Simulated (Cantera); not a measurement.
A freely propagating, adiabatic, planar premixed flame of C₂H₄ : O₂ : N₂ = 1 : 2.5 : 11.8 (molar parts), equivalence ratio 1.2, unburnt at 450 K and 90.0 Torr; mixture-averaged transport, grid criteria slope 0.08 and curve 0.16, no radiation.

Computed with Cantera and GRI-Mech 3.0 (53 species, 325 reactions). GRI-Mech 3.0 was tuned for natural gas; its chemistry of ethylene as a main component is partial and can be far from experiment. Burning velocities carry a grid error of a few per cent, more on coarse grids.

Predict: laminar burning velocity; thermal thickness; peak x(C₂H); peak x(CH₂O).


```json
{
 "laminar_burning_velocity": "154 cm/s",
 "thermal_thickness": "2.12 mm",
 "peak x(C₂H)": "6.21e-6",
 "peak x(CH₂O)": "0.00144"
}
```
